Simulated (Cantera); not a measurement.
A closed system holds: 1 mol Si3N4, a varied amount of O2, held at 0.00210 bar.

Cantera equilibrium calculation (NASA polynomials, part measured and part estimated; ideal gas, pure solids and liquids). Candidate condensed phases: Si, SiO2, Si2N2O, Si3N4; 16 gas species. Mutual solubility and eutectic melting of coexisting phases are not modelled. The tables hold silica as quartz up to 1696 K and as liquid above; real silica turns to tridymite and cristobalite and melts near 1996 K. Equilibrium is a limit: real reactors are often held back by kinetics, nucleation or transport.

Stable condensed phases, one row left out:

```
T in K \ n(O2) in mol
         0.11 0.16 0.24 0.34 0.49 0.71    1  1.5  2.1  3.1
   2173     A    A    A    A    A    A    A    B    C    C
   2023     A    A    A    A    A    A    A    B    C    C
   1723     D    D    D    D    D    D    E    B    C    C
   1573     F    F    F    F    F    F    G    G    G    C
   1423     F    F    F    F    F    F    G    G    G    C
   1273     F    F    F    F    F    F    G    G    G    C
   1123     F    F    F    F    F    F    G    G    G    C
    973     F    F    F    F    F    F    G    G    G    C
```

A: Si; B: gas only; C: SiO2; D: Si + Si2N2O; E: Si2N2O; F: Si2N2O + Si3N4; G: SiO2 + Si2N2O.

Problem. Give the row for 1873 K.

Solution. 0.11: Si; 0.16: Si; 0.24: Si; 0.34: Si; 0.49: Si; 0.71: Si; 1: Si; 1.5: gas only; 2.1: SiO2; 3.1: SiO2.
